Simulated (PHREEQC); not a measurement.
Make-up at 25 °C: 0.0022 mol/kgw ZnSO4 and 0.0088 mol/kgw FeSO4. Closed to the air; pH follows from the charge balance.

Equilibrium calculation in PHREEQC: ion-association model, phreeqc.dat.

**Question.** Give the saturation index SI = log(IAP/K) of Melanterite (FeSO4:7H2O), Zn(OH)2(e) (Zn(OH)2), before anything precipitates. Which could form?

**Answer.** Melanterite -2.65; Zn(OH)2(e) -2.77. All of them are undersaturated. (pH 5.93.)
